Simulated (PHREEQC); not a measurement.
A solution holds 72 mmol/kgw ZnCl2 and 1.7 mmol/kgw NaCl, at 20 °C. Closed to the air; pH follows from the charge balance.

All values are PHREEQC results (ion-association model, phreeqc.dat), not measurements.

Problem. Give the saturation index SI = log(IAP/K) of Zn(OH)2(e) (Zn(OH)2), Halite (NaCl), before anything precipitates. Which could form?

Solution. Zn(OH)2(e) -3.02; Halite -5.46. All of them are undersaturated. (pH 5.09.)

A positive SI says that a solid can form, not how fast.
